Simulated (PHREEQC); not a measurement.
A made-up water analysis in mg/L, 24 °C, pH 2.4, pe 8.5:

| constituent | mg/L |
|---|---|
| Na | 316 |
| K | 24.8 |
| Ca | 218 |
| Mg | 114 |
| Cl | 140 |
| S(6) as SO4 | 1840 |
| O(0) (dissolved oxygen) | 1.16 |
| Sr | 44 |
| Cd | 29.3 |

Valence states are taken as typed.

Model: ion-association model, phreeqc.dat, run in PHREEQC.

This is a speciation only: nothing precipitates in the calculation.

**Question.** Order these Ca species by the share of Ca that they hold, largest first: CaHSO4+, CaSO4, Ca+2.

**Answer.** Ca+2 (68 %), CaSO4 (31 %), CaHSO4+ (1.00 %)

The pH is 2.40 and the ionic strength 0.0517 mol/kgw. Examples of supersaturated solids here: Celestite. Others may be too.
